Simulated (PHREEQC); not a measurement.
PHREEQC input (ion-association model, wateq4f.dat):

```
SOLUTION 1
  temp 25
  units mol/kgw
  pH 7 charge
  S(6) 0.0066
  Na 0.1466
  B 0.083
  F 0.332
  Cl 0.14
END
```

Output (species under 1e-08 mol/kgw left out):

```
Initial solution 1.

-----------------------------Solution composition------------------------------

	Elements           Molality       Moles

	B                 8.300e-02   8.300e-02
	Cl                1.400e-01   1.400e-01
	F                 3.320e-01   3.320e-01
	Na                1.466e-01   1.466e-01
	S(6)              6.600e-03   6.600e-03

----------------------------Description of solution----------------------------

                                       pH  =   1.184      Charge balance
                                       pe  =   4.000
                        Activity of water  =   0.992
                 Ionic strength (mol/kgw)  =   2.307e-01
                       Mass of water (kg)  =   1.000e+00
                 Total alkalinity (eq/kg)  =  -3.386e-01
                       Temperature (°C)  =  25.00
                  Electrical balance (eq)  =  -3.066e-10
 Percent error, 100*(Cat-|An|)/(Cat+|An|)  =  -0.00
                               Iterations  =  10
                                  Total H  = 1.111237e+02
                                  Total O  = 5.554347e+01

----------------------------Distribution of species----------------------------

                                               Log       Log       Log    mole V
   Species          Molality    Activity  Molality  Activity     Gamma  cm³/mol

   H+              8.263e-02   6.545e-02    -1.083    -1.184    -0.101      0.00
   H2O             5.551e+01   9.920e-01     1.744    -0.003     0.000     18.07
B             8.300e-02
   BF4-            7.787e-02   5.197e-02    -1.109    -1.284    -0.176     (0)
   H3BO3           2.751e-03   2.901e-03    -2.560    -2.537     0.023     (0)
   BF3OH-          2.154e-03   1.437e-03    -2.667    -2.842    -0.176     (0)
   BF2(OH)2-       2.214e-04   1.477e-04    -3.655    -3.831    -0.176     (0)
   BF(OH)3-        2.328e-07   1.553e-07    -6.633    -6.809    -0.176     (0)
Cl            1.400e-01
   Cl-             1.400e-01   9.812e-02    -0.854    -1.008    -0.154     (0)
F             3.320e-01
   BF4-            7.787e-02   5.197e-02    -1.109    -1.284    -0.176     (0)
   HF              1.252e-02   1.320e-02    -1.902    -1.879     0.023     (0)
   BF3OH-          2.154e-03   1.437e-03    -2.667    -2.842    -0.176     (0)
   H2F2            4.307e-04   4.542e-04    -3.366    -3.343     0.023     (0)
   BF2(OH)2-       2.214e-04   1.477e-04    -3.655    -3.831    -0.176     (0)
   F-              1.934e-04   1.345e-04    -3.713    -3.871    -0.158     (0)
   HF2-            9.799e-06   6.813e-06    -5.009    -5.167    -0.158     (0)
   NaF             7.903e-06   8.334e-06    -5.102    -5.079     0.023     (0)
   BF(OH)3-        2.328e-07   1.553e-07    -6.633    -6.809    -0.176     (0)
Na            1.466e-01
   Na+             1.462e-01   1.077e-01    -0.835    -0.968    -0.133     (0)
   NaSO4-          3.663e-04   2.701e-04    -3.436    -3.568    -0.132     (0)
   NaF             7.903e-06   8.334e-06    -5.102    -5.079     0.023     (0)
S(6)          6.600e-03
   HSO4-           4.429e-03   3.185e-03    -2.354    -2.497    -0.143     (0)
   SO4-2           1.804e-03   5.005e-04    -2.744    -3.301    -0.557     (0)
   NaSO4-          3.663e-04   2.701e-04    -3.436    -3.568    -0.132     (0)

------------------------------Saturation indices-------------------------------

  Phase               SI** log IAP   log K(298 K,   1 atm)

  H2(g)           -10.37    -13.52   -3.15  H2
  H2O(g)           -1.51     -0.00    1.51  H2O
  Halite           -3.56     -1.98    1.58  NaCl
  Mirabilite       -4.16     -5.27   -1.11  Na2SO4:10H2O
  O2(g)           -62.46    -65.35   -2.89  O2
  Thenardite       -5.06     -5.24   -0.18  Na2SO4

**For a gas, SI = log10(fugacity). Fugacity = pressure * phi / 1 atm.
  For ideal gases, phi = 1.
```

No solid was allowed to form. Species that the database lacks are ignored. Real BF4- forms and hydrolyses slowly; the run takes it at equilibrium. Rows of some solids may be left out of the saturation table. The pe isn't typed and stays at its default of 4, so the indices of metals, sulfur and redox gases mean little.
